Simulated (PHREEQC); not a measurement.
11 g of hydrous ferric oxide (600 m²/g; 0.2 weak and 0.005 strong sites per Fe, Dzombak-Morel constants, diffuse double layer) in 1 kg of water with 0.1 mol/kgw of an inert sodium salt and 0.0066 mol BaCl2, 0.012 mol PbCl2 and 6.7e-05 mol NaF, at 25 °C; the pH is set by adding NaOH or the inert anion's acid. O2 is buffered at 0.21 atm. CO2 from the air is kept out. Nothing may precipitate in this run.

All values are PHREEQC results (ion-association model, wateq4f.dat), not measurements.

```json
[
 {"pH": "3", "Ba sorbed (%)": "0.0", "Pb sorbed (%)": "4.5", "F sorbed (%)": "98.2"},
 {"pH": "3.5", "Ba sorbed (%)": "0.0", "Pb sorbed (%)": "(withheld)", "F sorbed (%)": "98.7"},
 {"pH": "4.5", "Ba sorbed (%)": "0.0", "Pb sorbed (%)": "31.8", "F sorbed (%)": "98.6"},
 {"pH": "5", "Ba sorbed (%)": "0.0", "Pb sorbed (%)": "(withheld)", "F sorbed (%)": "98.2"},
 {"pH": "5.5", "Ba sorbed (%)": "0.0", "Pb sorbed (%)": "92.3", "F sorbed (%)": "97.5"},
 {"pH": "6.5", "Ba sorbed (%)": "0.0", "Pb sorbed (%)": "99.6", "F sorbed (%)": "94.5"},
 {"pH": "7", "Ba sorbed (%)": "0.0", "Pb sorbed (%)": "99.9", "F sorbed (%)": "90.4"},
 {"pH": "7.5", "Ba sorbed (%)": "0.0", "Pb sorbed (%)": "100.0", "F sorbed (%)": "81.4"},
 {"pH": "8.5", "Ba sorbed (%)": "0.5", "Pb sorbed (%)": "100.0", "F sorbed (%)": "(withheld)"},
 {"pH": "9", "Ba sorbed (%)": "(withheld)", "Pb sorbed (%)": "100.0", "F sorbed (%)": "(withheld)"},
 {"pH": "9.5", "Ba sorbed (%)": "5.4", "Pb sorbed (%)": "100.0", "F sorbed (%)": "7.9"},
 {"pH": "10.5", "Ba sorbed (%)": "(withheld)", "Pb sorbed (%)": "99.9", "F sorbed (%)": "0.9"},
 {"pH": "11", "Ba sorbed (%)": "14.0", "Pb sorbed (%)": "98.5", "F sorbed (%)": "0.3"}
]
```

Question: Fill in the missing entries.

Answer: 
- 3.5, Pb sorbed (%): 5.6
- 5, Pb sorbed (%): 70.6
- 8.5, F sorbed (%): 40.8
- 9, Ba sorbed (%): 1.9
- 9, F sorbed (%): 19.9
- 10.5, Ba sorbed (%): 11.5

Along this series the solution becomes supersaturated in solids that the run did not let form, among them Litharge. The oxide is taken as insoluble; below pH 4 it would dissolve.
